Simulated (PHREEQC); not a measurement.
**Metal-bearing waste water: an equilibrium model**

Make-up at 25 °C: 0.063 mol FeCl3, 0.00029 mol NaF and 0.00025 mol Na2SO4 per kg of water. Closed to the air; pH follows from the charge balance.

The numbers come from PHREEQC with the ion-association model, wateq4f.dat.

Give the saturation index SI = log(IAP/K) of Halite (NaCl), Jarosite-Na (NaFe3(SO4)2(OH)6), Hematite (Fe2O3), Goethite (FeOOH), Fe(OH)3(a) (Fe(OH)3), before anything precipitates. Which could form?

Halite -5.79; Jarosite-Na -4.89; Hematite +10.17; Goethite +4.08; Fe(OH)3(a) -1.81. Supersaturated: Hematite, Goethite. (pH 1.92.)

Fluoro complexes past AlF4- and FeF3 are missing from the database.

A positive SI says that a solid can form, not how fast.
